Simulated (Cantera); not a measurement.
A Cantera script and its output.

```python
import numpy as np
import cantera as ct

gas = ct.Solution("gri30.yaml")
gas.TPX = 1275, 180000, {'C3H8': 1, 'O2': 5.05, 'N2': 27.8}
reactor = ct.IdealGasConstPressureReactor(gas, energy="on", clone=False)
net = ct.ReactorNet([reactor])
net.rtol, net.atol = 1e-08, 1e-16
show = ['C3H8', 'O2', 'C2H', 'H2O2', 'CH2CO', 'HO2', 'C2H4']
times = np.geomspace(1e-05, 0.6, 14)

steps = ct.SolutionArray(gas, extra=["t"])
rows = []
print(f"{'t/s':>10s}{'T/K':>9s}{'P/Pa':>11s}" + "".join(f"{s:>11s}" for s in show))
for t in times:
    while net.time < t:
        t_next = net.step()
        steps.append(gas.state, t=t_next)
    rows.append([np.interp(t, steps.t, y) for y in (steps.T, steps.P, *steps(*show).X.T)])
    print(f"{t:10.3e}{rows[-1][0]:9.1f}{rows[-1][1]:11.4g}" + "".join(f"{x:11.3e}" for x in rows[-1][2:]))
rate = np.gradient(steps.T, steps.t)
print("integrator steps:", len(steps.t))
if steps.T.max() > steps.T[0] + 200:
    print(f"time of steepest temperature rise: {steps.t[rate.argmax()]:.4e} s")
gas.TPX = 1275, 180000, {'C3H8': 1, 'O2': 5.05, 'N2': 27.8}
gas.equilibrate("HP")
print(f"equilibrium (HP): T = {gas.T:.1f} K  " + "  ".join(f"{s} {gas[s].X[0]:.3e}" for s in show))
```

Result:

```
       t/s      T/K       P/Pa       C3H8         O2        C2H       H2O2      CH2CO        HO2       C2H4
 1.000e-05   1274.9    1.8e+05  2.952e-02  1.492e-01  1.452e-19  1.191e-07  1.737e-10  6.642e-06  1.500e-05
 2.331e-05   1274.7    1.8e+05  2.949e-02  1.492e-01  5.356e-18  6.985e-07  2.741e-09  1.459e-05  4.601e-05
 5.434e-05   1274.4    1.8e+05  2.937e-02  1.491e-01  2.493e-16  2.470e-06  5.528e-08  1.846e-05  1.671e-04
 1.267e-04   1274.3    1.8e+05  2.898e-02  1.489e-01  3.474e-15  3.231e-06  7.081e-07  1.421e-05  5.453e-04
 2.953e-04   1274.6    1.8e+05  2.803e-02  1.484e-01  3.079e-14  3.786e-06  5.441e-06  1.664e-05  1.475e-03
 6.883e-04   1276.7    1.8e+05  2.539e-02  1.469e-01  3.929e-13  6.948e-06  4.278e-05  2.617e-05  4.042e-03
 1.604e-03   2403.5    1.8e+05  1.166e-44  1.691e-02  2.692e-21  1.217e-07  5.391e-18  3.009e-06  1.566e-24
 3.740e-03   2535.0    1.8e+05  1.324e-45  1.126e-02  2.296e-21  1.119e-07  2.399e-18  2.053e-06  5.600e-25
 8.718e-03   2530.2    1.8e+05  1.557e-45  1.046e-02  2.323e-21  1.068e-07  2.497e-18  1.920e-06  6.083e-25
 2.032e-02   2526.9    1.8e+05  1.741e-45  9.934e-03  2.340e-21  1.034e-07  2.564e-18  1.831e-06  6.438e-25
 4.737e-02   2526.4    1.8e+05  1.770e-45  9.859e-03  2.342e-21  1.029e-07  2.574e-18  1.819e-06  6.492e-25
 1.104e-01   2526.4    1.8e+05  1.770e-45  9.858e-03  2.342e-21  1.029e-07  2.574e-18  1.819e-06  6.493e-25
 2.574e-01   2526.4    1.8e+05  1.770e-45  9.858e-03  2.342e-21  1.029e-07  2.574e-18  1.819e-06  6.493e-25
 6.000e-01   2526.4    1.8e+05  1.770e-45  9.858e-03  2.342e-21  1.029e-07  2.574e-18  1.819e-06  6.493e-25
integrator steps: 2120
time of steepest temperature rise: 1.4383e-03 s
equilibrium (HP): T = 2526.4 K  C3H8 2.702e-45  O2 9.858e-03  C2H 2.529e-21  H2O2 1.029e-07  CH2CO 2.884e-18  HO2 1.819e-06  C2H4 7.197e-25
```

Cantera simulation using GRI-Mech 3.0 (53 species, 325 reactions); the numbers are that mechanism's predictions, not measurements. GRI-Mech 3.0 was tuned for natural gas; its chemistry of propane as a main component is partial and can be far from experiment.
